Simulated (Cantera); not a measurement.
Source: NASA polynomial tables (part measured, part estimated), evaluated in Cantera. Values are per mole of reaction as written; species without (g) are pure solids or liquids, kept so even where they would boil at 1 bar.

**Question.** Between 975 and 1875 K, where is each reaction favourable under standard conditions?
- N2(g) + 4 SrO → 2 NO2(g) + 4 Sr

**Answer.** 
- N2(g) + 4 SrO → 2 NO2(g) + 4 Sr: ΔG° is 2171 kJ at 975 K and 1918 kJ at 1875 K; it stays positive (K < 1). ΔH° is 2440 kJ and ΔS° 278 J/K at 1875 K.
